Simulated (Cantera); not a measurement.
Cantera with NASA thermochemical tables; ideal gases at 1 bar, condensed phases pure. Values are per mole of reaction as written; species without (g) are pure solids or liquids, kept so even where they would boil at 1 bar. NbO: taken at fixed stoichiometry.

Question: Between 1698 and 2198 K, where is each reaction favourable under standard conditions?
- NbO2 + Nb → 2 NbO

Answer: 
- NbO2 + Nb → 2 NbO: ΔG° is -38 kJ at 1698 K and -32 kJ at 2198 K; it stays negative (K > 1). ΔH° is -145 kJ and ΔS° -52 J/K at 2198 K.
